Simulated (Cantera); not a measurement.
Reactions in the system N-Nb-O

Source: NASA polynomial tables (part measured, part estimated), evaluated in Cantera. Values are per mole of reaction as written; species without (g) are pure solids or liquids, kept so even where they would boil at 1 bar. NbO: taken at fixed stoichiometry.

3 N₂(g) + 4 Nb₂O₅ → 8 NbO + 6 NO₂(g)

```json
[
 {"T (K)": "598", "ΔH° (kJ)": "4424.1", "ΔS° (J/K)": "634.5", "ΔG° (kJ)": "4044.7", "log10 K": "-353.29"},
 {"T (K)": "748", "ΔH° (kJ)": "4412.5", "ΔS° (J/K)": "617.2", "ΔG° (kJ)": "3950.8", "log10 K": "-275.89"},
 {"T (K)": "898", "ΔH° (kJ)": "4401.1", "ΔS° (J/K)": "603.3", "ΔG° (kJ)": "3859.3", "log10 K": "-224.49"},
 {"T (K)": "1048", "ΔH° (kJ)": "4390.4", "ΔS° (J/K)": "592.2", "ΔG° (kJ)": "3769.7", "log10 K": "-187.89"},
 {"T (K)": "1198", "ΔH° (kJ)": "4380.5", "ΔS° (J/K)": "583.4", "ΔG° (kJ)": "3681.6", "log10 K": "-160.52"},
 {"T (K)": "1348", "ΔH° (kJ)": "4371.6", "ΔS° (J/K)": "576.5", "ΔG° (kJ)": "3594.6", "log10 K": "-139.29"},
 {"T (K)": "1498", "ΔH° (kJ)": "4364.2", "ΔS° (J/K)": "571.2", "ΔG° (kJ)": "3508.5", "log10 K": "-122.34"}
]
```

NO(g) + 2 NbO₂ → Nb₂O₅ + N(g)

```csv
T (K),ΔH° (kJ),ΔS° (J/K),ΔG° (kJ),log10 K
598,74.1,-23.7,88.3,-7.71
748,75.0,-22.4,91.7,-6.40
898,74.6,-22.8,95.1,-5.53
1048,72.9,-24.5,98.6,-4.92
1198,63.0,-33.5,103.2,-4.50
1348,62.9,-33.6,108.2,-4.19
1498,62.9,-33.6,113.3,-3.95
```
